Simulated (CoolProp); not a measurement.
A single-stage vapour-compression cycle with the fluid: evaporating at 303.15 K (dew point), condensing at 338.15 K (bubble point), superheat 2 K, subcooling 5 K, compressor efficiency 0.7, no pressure losses. The same conditions are run with several fluids, on thermodynamics alone (safety and materials aside).

The numbers come from the reference Helmholtz-energy equation of state of each fluid (CF3OCH3 (HFE-143m): Akasaka 2012; R1233zd(E): Akasaka 2022; R236FA: Pan 2012; R1336mzz(Z): McLinden 2020; R141b: Lemmon 2006; 1,2-dichloroethane: Thol 2015) in CoolProp.

| fluid | cooling COP | pressure ratio | discharge temperature (K) | refrigerating effect (kJ/kg) | volumetric capacity (kJ/m³) |
|---|---|---|---|---|---|
| CF3OCH3 (HFE-143m) | 4.94 | 2.42 | 346.1 | 129 | 4040 |
| R1233zd(E) | 5.41 | 2.89 | 345.1 | 153 | 1290 |
| R236FA | 5.06 | 2.71 | 338.9 | 106 | 2250 |
| R1336mzz(Z) | 5.32 | 3.18 | 338.1 | 130 | 786 |
| R141b | 5.56 | 3.01 | 351.5 | 190 | 855 |
| 1,2-dichloroethane | 5.71 | 4.11 | 369.9 | 314 | 164 |

The compression ends wet for: R1336mzz(Z).
